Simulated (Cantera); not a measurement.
Mixture: C2H4 : O2 : N2 = 1 : 5.26 : 19.8 (molar parts), equivalence ratio 0.57, at 1.01 bar, adiabatic and at constant volume. Ignition delay is the time to a rise of 400 K.

Model: GRI-Mech 3.0 (53 species, 325 reactions), integrated in Cantera. GRI-Mech 3.0 was tuned for natural gas; its chemistry of ethylene as a main component is partial and can be far from experiment. Where the delays flatten at high temperature, the 400 K rule measures the pace of heat release, not the induction time.

Question: What does this change do: pressure from 1.01 bar to 2.60 bar?

Answer: 
| quantity | before | after |
|---|---|---|
| delay at 1323 K | 93.6 µs | 52.5 µs |
| delay at 1423 K | 52.2 µs | 24.3 µs |
| delay at 1523 K | 33.5 µs | 14.5 µs |
| delay at 1623 K | 23.3 µs | 9.71 µs |
| apparent activation energy between 1573 and 1673 K | 73 kJ/mol | 79 kJ/mol |
